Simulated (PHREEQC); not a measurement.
Consider water at 75 °C with 18 mmol/kgw CaCl2, 0.53 mmol/kgw NaF and 0.4 mmol/kgw MgSO4. Closed to the air; pH follows from the charge balance.

The numbers come from PHREEQC with the ion-association model, wateq4f.dat.

**Question.** Give the saturation index SI = log(IAP/K) of Fluorite (CaF2), Gypsum (CaSO4:2H2O), Brucite (Mg(OH)2), before anything precipitates. Which could form?

**Answer.** Fluorite +1.19; Gypsum -1.48; Brucite -4.80. Supersaturated: Fluorite. (pH 6.48.)

Constants without temperature data keep their 25 °C values here.
